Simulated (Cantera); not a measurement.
An adiabatic, constant-volume homogeneous reactor starts with C₂H₄ : O₂ : N₂ = 1 : 4.29 : 32.6 (molar parts), at 1198 K and 1000000 Pa. Integrator tolerance rtol = 1e-08.

Computed with Cantera and GRI-Mech 3.0 (53 species, 325 reactions). GRI-Mech 3.0 was tuned for natural gas; its chemistry of ethylene as a main component is partial and can be far from experiment.

Task: What does this change do: pressure from 1000000 Pa to 500000 Pa?

Result: 
```
quantity                                                              before                                      after
---------------------------------  -----------------------------------------  -----------------------------------------
time of steepest temperature rise                                    1.40 ms                                    1.02 ms
temperature at 3.00 s                                                 2351 K                                     2345 K
equilibrium temperature                                               2351 K                                     2345 K
x(C₂H₄) at 3.00 s                      <1e-12 (gas-phase equilibrium <1e-12)      <1e-12 (gas-phase equilibrium <1e-12)
x(O₂) at 3.00 s                        0.0306 (gas-phase equilibrium 0.0306)      0.0307 (gas-phase equilibrium 0.0307)
x(CH₂) at 3.00 s                       <1e-12 (gas-phase equilibrium <1e-12)      <1e-12 (gas-phase equilibrium <1e-12)
x(CH₂CO) at 3.00 s                     <1e-12 (gas-phase equilibrium <1e-12)      <1e-12 (gas-phase equilibrium <1e-12)
x(H₂) at 3.00 s                    0.000185 (gas-phase equilibrium 0.000185)  0.000252 (gas-phase equilibrium 0.000252)
```

Task: What does this change do: constant pressure in place of constant volume?

Result: 
```json
[
 {"quantity": "time of steepest temperature rise", "before": "1.40 ms", "after": "1.41 ms"},
 {"quantity": "temperature at 3.00 s", "before": "2351 K", "after": "2120 K"},
 {"quantity": "equilibrium temperature", "before": "2351 K", "after": "2120 K"},
 {"quantity": "x(C₂H₄) at 3.00 s", "before": "<1e-12 (gas-phase equilibrium <1e-12)", "after": "<1e-12 (gas-phase equilibrium <1e-12)"},
 {"quantity": "x(O₂) at 3.00 s", "before": "0.0306 (gas-phase equilibrium 0.0306)", "after": "0.0318 (gas-phase equilibrium 0.0318)"},
 {"quantity": "x(CH₂) at 3.00 s", "before": "<1e-12 (gas-phase equilibrium <1e-12)", "after": "<1e-12 (gas-phase equilibrium <1e-12)"},
 {"quantity": "x(CH₂CO) at 3.00 s", "before": "<1e-12 (gas-phase equilibrium <1e-12)", "after": "<1e-12 (gas-phase equilibrium <1e-12)"},
 {"quantity": "x(H₂) at 3.00 s", "before": "0.000185 (gas-phase equilibrium 0.000185)", "after": "6.34e-5 (gas-phase equilibrium 6.34e-5)"}
]
```
